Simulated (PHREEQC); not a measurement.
PHREEQC input (ion-association model, phreeqc.dat):

```
SOLUTION 1
  temp 80
  units mmol/kgw
  pH 7 charge
  S(6) 5.21
  Li 1.12
  Mg 0.25
END
```

Output:

```
Initial solution 1.

-----------------------------Solution composition------------------------------

	Elements           Molality       Moles

	Li                1.120e-03   1.120e-03
	Mg                2.500e-04   2.500e-04
	S(6)              5.210e-03   5.210e-03

----------------------------Description of solution----------------------------

                                       pH  =   2.284      Charge balance
                                       pe  =   4.000
    Specific Conductance (µS/cm,  80°C)  = 5871
                        Density (g/cm³)  =   0.97215
                               Volume (L)  =   1.02919
                        Activity of water  =   1.000
                 Ionic strength (mol/kgw)  =   9.348e-03
                       Mass of water (kg)  =   1.000e+00
                 Total alkalinity (eq/kg)  =  -8.800e-03
                       Temperature (°C)  =  80.00
                  Electrical balance (eq)  =   3.379e-11
 Percent error, 100*(Cat-|An|)/(Cat+|An|)  =   0.00
                               Iterations  =   8
                                  Total H  = 1.110212e+02
                                  Total O  = 5.552706e+01

----------------------------Distribution of species----------------------------

                                               Log       Log       Log    mole V
   Species          Molality    Activity  Molality  Activity     Gamma  cm³/mol

   H+              5.741e-03   5.203e-03    -2.241    -2.284    -0.043      0.00
   OH-             5.552e-11   4.953e-11   -10.256   -10.305    -0.050     -4.55
   H2O             5.551e+01   9.998e-01     1.744    -0.000     0.000     18.54
H(0)          2.409e-16
   H2              1.205e-16   1.207e-16   -15.919   -15.918     0.001     28.57
Li            1.120e-03
   Li+             1.114e-03   1.001e-03    -2.953    -2.999    -0.046     -2.52
   LiSO4-          6.431e-06   5.765e-06    -5.192    -5.239    -0.047     (0)
Mg            2.500e-04
   Mg+2            1.501e-04   9.794e-05    -3.824    -4.009    -0.185    -23.80
   MgSO4           9.993e-05   1.001e-04    -4.000    -3.999     0.001      7.00
   MgOH+           5.025e-12   4.525e-12   -11.299   -11.344    -0.046     (0)
O(0)          0.000e+00
   O2              0.000e+00   0.000e+00   -45.559   -45.558     0.001     33.17
S(6)          5.210e-03
   HSO4-           3.059e-03   2.735e-03    -2.514    -2.563    -0.049     41.37
   SO4-2           2.044e-03   1.319e-03    -2.689    -2.880    -0.190     15.37
   MgSO4           9.993e-05   1.001e-04    -4.000    -3.999     0.001      7.00
   LiSO4-          6.431e-06   5.765e-06    -5.192    -5.239    -0.047     (0)

------------------------------Saturation indices-------------------------------

  Phase               SI** log IAP   log K(353 K,   1 atm)

  H2(g)           -12.79    -15.92   -3.13  H2
  H2O(g)           -0.33     -0.00    0.33  H2O
  O2(g)           -42.45    -45.56   -3.11  O2

**For a gas, SI = log10(fugacity). Fugacity = pressure * phi / 1 atm.
  For ideal gases, phi = 1.
```

This is a speciation only: nothing precipitates in the calculation. Constants without temperature data keep their 25 °C values here. Rows of some solids may be left out of the saturation table. The pe isn't typed and stays at its default of 4, so the indices of metals, sulfur and redox gases mean little. Solids whose constants lack an enthalpy keep their 25 °C log K in the table.
